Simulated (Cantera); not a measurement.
Input (Python, Cantera) and output of one run.

```python
import numpy as np
import cantera as ct

gas_names = """
    SF4 Ca SF6 F2 F
""".split()
cond_names = """
    CaF2(a) CaF2(b) CaF2(L) S(cr1) S(cr2) S(L) CaS(s) Ca(a) Ca(b) Ca(L)
""".split()


# ... load() reads the species with a 1 bar reference pressure and builds the phases ...
species = {s.name: s for s in load("nasa_gas.yaml", gas_names) + load("nasa_condensed.yaml", cond_names)}
# Each term lists the table entries of one substance; the one whose range holds T is used.
reactions = {
    '2 CaF2 + 3 S = 2 CaS + SF4(g)':
        [(-2, ['CaF2(a)', 'CaF2(b)', 'CaF2(L)']), (-3, ['S(cr1)', 'S(cr2)', 'S(L)']), (2, ['CaS(s)']), (1, ['SF4'])],
    'Ca(g) + SF6(g) = 3 F2(g) + CaS':
        [(-1, ['Ca']), (-1, ['SF6']), (3, ['F2']), (1, ['CaS(s)'])],
    '3 SF4(g) + Ca(g) = CaS + 2 SF6(g)':
        [(-3, ['SF4']), (-1, ['Ca']), (1, ['CaS(s)']), (2, ['SF6'])],
    'Ca + SF6(g) = CaS + 6 F(g)':
        [(-1, ['Ca(a)', 'Ca(b)', 'Ca(L)']), (-1, ['SF6']), (1, ['CaS(s)']), (6, ['F'])],
}


def pick(names, T):
    return next(species[n] for n in names if species[n].thermo.min_temp <= T <= species[n].thermo.max_temp)


results = []
for label, terms in reactions.items():
    print(label)
    print("     T/K   dH/kJ  dS/(J/K)   dG/kJ   log10 K")
    for T in [848, 873, 898, 923, 948]:
        used = [(nu, pick(names, T)) for nu, names in terms]
        dH = sum(nu * s.thermo.h(T) for nu, s in used) / 1e6
        dS = sum(nu * s.thermo.s(T) for nu, s in used) / 1e3
        dG = dH - T * dS / 1e3
        logK = -dG * 1e6 / (ct.gas_constant * T * np.log(10))
        results.append((label, T, dH, dS, dG, logK, [s.name for _, s in used]))
        print(f"{T:8g} {dH:8.1f} {dS:8.1f} {dG:8.1f} {logK:8.2f}")
```

It prints:

```
2 CaF2 + 3 S = 2 CaS + SF4(g)
     T/K   dH/kJ  dS/(J/K)   dG/kJ   log10 K
     848    703.7    102.7    616.6   -37.98
     873    702.1    100.9    614.0   -36.74
     898    700.5     99.1    611.5   -35.57
     923    698.8     97.2    609.1   -34.47
     948    697.0     95.3    606.7   -33.43
Ca(g) + SF6(g) = 3 F2(g) + CaS
     T/K   dH/kJ  dS/(J/K)   dG/kJ   log10 K
     848    571.5    224.8    380.9   -23.46
     873    571.4    224.7    375.3   -22.46
     898    571.3    224.5    369.7   -21.50
     923    571.2    224.4    364.1   -20.60
     948    571.1    224.3    358.5   -19.75
3 SF4(g) + Ca(g) = CaS + 2 SF6(g)
     T/K   dH/kJ  dS/(J/K)   dG/kJ   log10 K
     848   -798.4   -409.0   -451.5    27.81
     873   -797.9   -408.5   -441.3    26.40
     898   -797.4   -408.0   -431.1    25.08
     923   -797.0   -407.4   -420.9    23.82
     948   -796.5   -406.9   -410.7    22.63
Ca + SF6(g) = CaS + 6 F(g)
     T/K   dH/kJ  dS/(J/K)   dG/kJ   log10 K
     848   1235.5    703.2    639.2   -39.37
     873   1235.6    703.3    621.6   -37.19
     898   1235.7    703.4    604.0   -35.13
     923   1235.8    703.5    586.4   -33.19
     948   1235.8    703.6    568.8   -31.34
```

Cantera with NASA thermochemical tables; ideal gases at 1 bar, condensed phases pure. Condensed species are held in their standard states even where they would react or evaporate.
